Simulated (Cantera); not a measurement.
Feed: 1 mol Si, 2 mol HBr, held at 0.100 bar.

These are equilibrium values from Cantera (NASA tables, ideal gas, pure condensed phases), not measurements of a reactor. Candidate condensed phases: Br2, Si; 19 gas species. The tables' values for SiBr3 are old estimates; treat these amounts as uncertain. Rates play no part.

log p: log10 of the partial pressure in bar; n: condensed amount in mol.

```
T (K)  log p H2  log p SiBr4  log p HBr  log p SiBr2  log p SiHBr3  log p SiBr3  log p SiH2Br2  n Si(s)
-----  --------  -----------  ---------  -----------  ------------  -----------  -------------  -------
550       -1.18        -1.49      -5.15       -10.01         -2.95        -8.31          -4.75    0.496
600       -1.18        -1.49      -4.63        -8.79         -2.90        -7.45          -4.65    0.495
650       -1.18        -1.49      -4.19        -7.77         -2.86        -6.73          -4.56    0.495
700       -1.18        -1.49      -3.81        -6.89         -2.83        -6.10          -4.50    0.495
750       -1.18        -1.49      -3.49        -6.13         -2.80        -5.57          -4.44    0.495
800       -1.18        -1.49          ?            ?         -2.78        -5.10          -4.39    0.496
850       -1.19        -1.50      -2.96        -4.89         -2.76        -4.69          -4.35    0.497
900       -1.19        -1.50      -2.74        -4.38         -2.75        -4.32          -4.32    0.499
950       -1.19        -1.51      -2.54        -3.92         -2.74        -4.00          -4.29    0.502
1000      -1.20        -1.52      -2.37        -3.51         -2.73        -3.71          -4.28    0.506
1050      -1.21        -1.53      -2.22        -3.15         -2.74        -3.46          -4.27    0.509
1100      -1.22        -1.55      -2.09        -2.82         -2.75        -3.23          -4.26    0.510
1150      -1.24        -1.59          ?            ?         -2.77        -3.04          -4.28    0.508
1200      -1.26        -1.64      -1.87        -2.27         -2.81        -2.87          -4.30    0.499
```

Fill in the missing entries.


- 1150, log p HBr: -1.97
- 1150, log p SiBr2: -2.53
- 800, log p HBr: -3.20
- 800, log p SiBr2: -5.47
